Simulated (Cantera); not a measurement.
## Dilute partial oxidation

An isothermal, constant-pressure homogeneous reactor starts with C2H6 : O2 : N2 = 0.023 : 0.0025 : 1 (molar parts), at 923 K and 140000 Pa.

Computed with Cantera and GRI-Mech 3.0 (53 species, 325 reactions). GRI-Mech 3.0 stops at C3 and has no aromatics, soot or wall deposition, so with more carbon than oxygen in the feed, carbon stays in small species such as C2H2 where larger ones or solid carbon would form. Below about 1000 K GRI-Mech 3.0 lacks low-temperature oxidation paths.

| t (s) | x C2H6 | x O2 | x CH2 | x HO2 | x CO2 |
|---|---|---|---|---|---|
| 0.000200 | 0.0224 | 0.00244 | <1e-12 | 6.99e-12 | <1e-12 |
| 0.000498 | 0.0224 | 0.00244 | <1e-12 | 7.45e-11 | <1e-12 |
| 0.00124 | 0.0224 | 0.00244 | <1e-12 | 5.53e-10 | <1e-12 |
| 0.00308 | 0.0224 | 0.00244 | <1e-12 | 2.57e-9 | <1e-12 |
| 0.00767 | 0.0224 | 0.00244 | <1e-12 | 8.24e-9 | <1e-12 |
| 0.0191 | 0.0224 | 0.00244 | <1e-12 | 2.24e-8 | <1e-12 |
| 0.0475 | 0.0224 | 0.00244 | <1e-12 | 5.65e-8 | <1e-12 |
| 0.118 | 0.0224 | 0.00244 | <1e-12 | 1.32e-7 | <1e-12 |
| 0.294 | 0.0224 | 0.00244 | <1e-12 | 2.77e-7 | <1e-12 |
| 0.733 | 0.0224 | 0.00244 | <1e-12 | 5.35e-7 | 1.38e-12 |
| 1.82 | 0.0224 | 0.00242 | <1e-12 | 9.93e-7 | 1.12e-10 |
| 4.54 | 0.0221 | 0.00232 | <1e-12 | 1.95e-6 | 1.07e-8 |
| 11.3 | 0.0124 | 5.18e-6 | <1e-12 | 7.40e-8 | 8.03e-6 |
| 28.1 | 0.00919 | 4.12e-8 | <1e-12 | 2.74e-10 | 8.52e-6 |
| 70.0 | 0.00610 | 2.09e-11 | <1e-12 | <1e-12 | 8.53e-6 |
x: mole fraction; the columns are a selection and need not sum to one.

Equilibrium at this temperature and pressure: C2H6 5.41e-5, O2 <1e-12, CH2 <1e-12, HO2 <1e-12, CO2 1.80e-9 (gas phase only).
